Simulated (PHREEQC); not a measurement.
Part of a PHREEQC output (ion-association model, wateq4f.dat) (species under 1e-09 mol/kgw left out):

```
Initial solution 1.

-----------------------------Solution composition------------------------------

	Elements           Molality       Moles

	F                 1.017e-01   1.017e-01
	Si                1.200e-03   1.200e-03
	Tma               1.700e-03   1.700e-03

----------------------------Description of solution----------------------------

                                       pH  =   2.115      Charge balance
                                       pe  =   4.000
                        Activity of water  =   0.998
                 Ionic strength (mol/kgw)  =   1.135e-02
                       Mass of water (kg)  =   1.000e+00
                 Total alkalinity (eq/kg)  =  -1.000e-01
                       Temperature (°C)  =  25.00
                  Electrical balance (eq)  =  -1.323e-17
 Percent error, 100*(Cat-|An|)/(Cat+|An|)  =  -0.00
                               Iterations  =  17
                                  Total H  = 1.111076e+02
                                  Total O  = 5.550622e+01

----------------------------Distribution of species----------------------------

                                               Log       Log       Log    mole V
   Species          Molality    Activity  Molality  Activity     Gamma  cm³/mol

   H+              8.446e-03   7.680e-03    -2.073    -2.115    -0.041      0.00
   H2O             5.551e+01   9.984e-01     1.744    -0.001     0.000     18.07
F             1.017e-01
   HF              6.389e-02   6.406e-02    -1.195    -1.193     0.001     (0)
   H2F2            1.067e-02   1.069e-02    -1.972    -1.971     0.001     (0)
   F-              6.218e-03   5.562e-03    -2.206    -2.255    -0.048     (0)
   HF2-            1.528e-03   1.367e-03    -2.816    -2.864    -0.048     (0)
   SiF6-2          1.200e-03   7.838e-04    -2.921    -3.106    -0.185     (0)
Si            1.200e-03
   SiF6-2          1.200e-03   7.838e-04    -2.921    -3.106    -0.185     (0)
Tma           1.700e-03
   Tma+            1.700e-03   1.523e-03    -2.770    -2.817    -0.048     (0)

------------------------------Saturation indices-------------------------------

  Phase               SI** log IAP   log K(298 K,   1 atm)

  Chalcedony       -7.75    -11.30   -3.55  SiO2
  Cristobalite     -7.71    -11.30   -3.59  SiO2
  H2(g)           -12.23    -15.38   -3.15  H2
  H2O(g)           -1.51     -0.00    1.51  H2O
  O2(g)           -58.73    -61.62   -2.89  O2
  Quartz           -7.32    -11.30   -3.98  SiO2
  Silicagel        -8.28    -11.30   -3.02  SiO2
  SiO2(a)          -8.59    -11.30   -2.71  SiO2

**For a gas, SI = log10(fugacity). Fugacity = pressure * phi / 1 atm.
  For ideal gases, phi = 1.
```

Task: What share of the F does its main species hold, and what mean charge does dissolved F carry?

Result: HF holds 63 % of the F; over all its species the charge per F is -0.10.

No solid was allowed to form. (CH3)4N+ isn't in the database: it is added as a free cation with an ion size of 4 Å. wateq4f.dat counts part of the HF as a dimer, H2F2, which phreeqc.dat doesn't know; its constant is uncertain. SiF6-2 is the database's only silicon fluoride. Rows of some solids may be left out of the saturation table. The pe isn't typed and stays at its default of 4, so the indices of metals, sulfur and redox gases mean little.
